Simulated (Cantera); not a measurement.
Standard-state values (1 bar) from the NASA 1993 polynomials, evaluated with Cantera. Values are per mole of reaction as written; species without (g) are pure solids or liquids, kept so even where they would boil at 1 bar. NbO: taken at fixed stoichiometry.

4 NbO₂(g) + N₂(g) = 2 NO₂(g) + 4 NbO

```json
[
 {"T (K)": "1900", "ΔH° (kJ)": "-713.7", "ΔS° (J/K)": "-521.9", "ΔG° (kJ)": "277.9", "log10 K": "-7.64"},
 {"T (K)": "1925", "ΔH° (kJ)": "___", "ΔS° (J/K)": "___", "ΔG° (kJ)": "___", "log10 K": "___"},
 {"T (K)": "1950", "ΔH° (kJ)": "-709.2", "ΔS° (J/K)": "-519.6", "ΔG° (kJ)": "303.9", "log10 K": "-8.14"},
 {"T (K)": "1975", "ΔH° (kJ)": "-706.9", "ΔS° (J/K)": "-518.4", "ΔG° (kJ)": "316.9", "log10 K": "-8.38"},
 {"T (K)": "2000", "ΔH° (kJ)": "-704.6", "ΔS° (J/K)": "-517.2", "ΔG° (kJ)": "329.8", "log10 K": "-8.61"},
 {"T (K)": "2025", "ΔH° (kJ)": "-702.3", "ΔS° (J/K)": "-516.1", "ΔG° (kJ)": "342.7", "log10 K": "-8.84"},
 {"T (K)": "2050", "ΔH° (kJ)": "___", "ΔS° (J/K)": "___", "ΔG° (kJ)": "___", "log10 K": "___"},
 {"T (K)": "2075", "ΔH° (kJ)": "-697.6", "ΔS° (J/K)": "-513.8", "ΔG° (kJ)": "368.5", "log10 K": "-9.28"},
 {"T (K)": "2100", "ΔH° (kJ)": "___", "ΔS° (J/K)": "___", "ΔG° (kJ)": "___", "log10 K": "___"},
 {"T (K)": "2125", "ΔH° (kJ)": "-692.8", "ΔS° (J/K)": "-511.5", "ΔG° (kJ)": "394.1", "log10 K": "-9.69"}
]
```

Problem. Fill in the missing entries.

Solution. 
- 1925, ΔH° (kJ): -711.5
- 1925, ΔS° (J/K): -520.7
- 1925, ΔG° (kJ): 290.9
- 1925, log10 K: -7.89
- 2050, ΔH° (kJ): -700.0
- 2050, ΔS° (J/K): -514.9
- 2050, ΔG° (kJ): 355.6
- 2050, log10 K: -9.06
- 2100, ΔH° (kJ): -695.2
- 2100, ΔS° (J/K): -512.6
- 2100, ΔG° (kJ): 381.3
- 2100, log10 K: -9.48
